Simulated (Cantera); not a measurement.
A Cantera script and its output.

```python
import numpy as np
import cantera as ct

gas = ct.Solution("gri30.yaml")
gas.TPX = 400, 660000, {'CH4': 1, 'O2': 1.54, 'N2': 4.77}
flame = ct.FreeFlame(gas, width=0.011)
flame.set_refine_criteria(ratio=3, slope=0.08, curve=0.16)
flame.transport_model = "mixture-averaged"
flame.solve(loglevel=0, auto=True)
z, T = flame.grid, flame.T
thick = (T[-1] - T[0]) / np.gradient(T, z).max()
show = ['CH4', 'O2', 'C2H4', 'CH2CO', 'O', 'H2O2']
print(f"laminar burning velocity  {flame.velocity[0] * 100:.3f} cm/s")
print(f"burnt temperature         {T[-1]:.1f} K")
print(f"thermal thickness         {thick * 1e3:.4f} mm")
print(f"grid points               {len(z)}")
z0 = z[flame.heat_release_rate.argmax()]
print(f"{'z/mm':>9s}{'T/K':>9s}{'u/(m/s)':>9s}" + "".join(f"{s:>11s}" for s in show))
rows = []
for k in (-3, -2, -1.5, -1, -0.5, -0.25, 0, 0.25, 0.5, 1, 2, 4, 8):
    zz = z0 + k * thick
    rows.append([k * thick, np.interp(zz, z, T), np.interp(zz, z, flame.velocity),
                 *(np.interp(zz, z, flame.X[gas.species_index(s)]) for s in show)])
    print(f"{rows[-1][0] * 1e3:9.3f}{rows[-1][1]:9.1f}{rows[-1][2]:9.3f}" + "".join(f"{x:11.3e}" for x in rows[-1][3:]))
```

Result:

```
laminar burning velocity  28.590 cm/s
burnt temperature         2305.1 K
thermal thickness         0.1155 mm
grid points               137
     z/mm      T/K  u/(m/s)        CH4         O2       C2H4      CH2CO          O       H2O2
   -0.347    400.4    0.287  1.364e-01  2.102e-01  5.765e-08  3.323e-09  3.158e-14  3.586e-08
   -0.231    405.3    0.291  1.355e-01  2.091e-01  1.152e-06  8.791e-08  1.037e-12  4.913e-07
   -0.173    428.0    0.309  1.331e-01  2.067e-01  9.629e-06  9.439e-07  1.132e-11  2.909e-06
   -0.116    578.7    0.424  1.215e-01  1.942e-01  1.161e-04  1.597e-05  5.826e-10  2.008e-05
   -0.058   1157.9    0.868  7.877e-02  1.380e-01  9.346e-04  1.789e-04  1.515e-06  5.663e-05
   -0.029   1617.6    1.227  4.243e-02  8.526e-02  1.724e-03  4.023e-04  2.510e-05  1.140e-05
    0.000   2019.2    1.546  1.149e-02  3.328e-02  9.590e-04  2.957e-04  1.112e-04  3.721e-06
    0.029   2199.0    1.685  1.765e-03  8.654e-03  8.492e-05  5.536e-05  1.315e-04  8.495e-07
    0.058   2250.2    1.721  3.029e-04  2.133e-03  3.901e-06  1.072e-05  1.030e-04  2.441e-07
    0.116   2275.9    1.736  2.135e-05  2.554e-04  3.479e-08  8.901e-07  6.163e-05  7.336e-08
    0.231   2291.3    1.746  8.238e-07  6.082e-05  8.656e-10  3.227e-08  2.931e-05  3.319e-08
    0.462   2300.7    1.753  2.941e-08  2.583e-05  2.841e-11  7.843e-10  1.325e-05  1.572e-08
    0.924   2304.4    1.755  7.470e-10  1.542e-05  6.190e-13  1.372e-11  8.242e-06  9.951e-09
```

Cantera simulation using GRI-Mech 3.0 (53 species, 325 reactions); the numbers are that mechanism's predictions, not measurements. Burning velocities carry a grid error of a few per cent, more on coarse grids.
